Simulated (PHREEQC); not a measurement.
PHREEQC input (ion-association model, wateq4f.dat):

```
SOLUTION_MASTER_SPECIES
  Tma  Tma+  0  Tma  74.145  # tetramethylammonium, taken as a free cation
SOLUTION_SPECIES
  Tma+ = Tma+
    -log_k 0
    -gamma 4.0 0
SOLUTION 1
  temp 66
  units mol/kgw
  pH 7 charge
  Si 3.4e-05
  Cl 0.087038
  Tma 3.8e-05
END
```

Output (species under 1e-12 mol/kgw left out):

```
Initial solution 1.

-----------------------------Solution composition------------------------------

	Elements           Molality       Moles

	Cl                8.704e-02   8.704e-02
	Si                3.400e-05   3.400e-05
	Tma               3.800e-05   3.800e-05

----------------------------Description of solution----------------------------

                                       pH  =   1.147      Charge balance
                                       pe  =   4.000
                        Activity of water  =   0.997
                 Ionic strength (mol/kgw)  =   8.704e-02
                       Mass of water (kg)  =   1.000e+00
                 Total alkalinity (eq/kg)  =  -8.700e-02
                       Temperature (°C)  =  66.00
                  Electrical balance (eq)  =   2.667e-13
 Percent error, 100*(Cat-|An|)/(Cat+|An|)  =   0.00
                               Iterations  =   7
                                  Total H  = 1.110996e+02
                                  Total O  = 5.550635e+01

----------------------------Distribution of species----------------------------

                                               Log       Log       Log    mole V
   Species          Molality    Activity  Molality  Activity     Gamma  cm³/mol

   H+              8.700e-02   7.132e-02    -1.060    -1.147    -0.086      0.00
   OH-             2.339e-12   1.770e-12   -11.631   -11.752    -0.121     (0)
   H2O             5.551e+01   9.970e-01     1.744    -0.001     0.000     18.38
Cl            8.704e-02
   Cl-             8.704e-02   6.604e-02    -1.060    -1.180    -0.120     (0)
Si            3.400e-05
   H4SiO4          3.400e-05   3.469e-05    -4.469    -4.460     0.009     (0)
Tma           3.800e-05
   Tma+            3.800e-05   2.903e-05    -4.420    -4.537    -0.117     (0)

------------------------------Saturation indices-------------------------------

  Phase               SI** log IAP   log K(339 K,   1 atm)

  Chalcedony       -1.32     -4.46   -3.13  SiO2
  Cristobalite     -1.36     -4.46   -3.10  SiO2
  H2(g)           -10.29    -13.60   -3.31  H2
  H2O(g)           -0.58     -0.00    0.58  H2O
  O2(g)           -50.47    -53.55   -3.08  O2
  Quartz           -1.01     -4.46   -3.45  SiO2
  Silicagel        -1.83     -4.46   -2.62  SiO2
  SiO2(a)          -2.04     -4.46   -2.42  SiO2

**For a gas, SI = log10(fugacity). Fugacity = pressure * phi / 1 atm.
  For ideal gases, phi = 1.
```

Precipitation was switched off in this run. Species that the database lacks are ignored. (CH3)4N+ isn't in the database: it is added as a free cation with an ion size of 4 Å. At this temperature some constants are extrapolated from 25 °C, and those without enthalpy data are left unchanged. Rows of some solids may be left out of the saturation table. The pe isn't typed and stays at its default of 4, so the indices of metals, sulfur and redox gases mean little. Solids whose constants lack an enthalpy keep their 25 °C log K in the table.
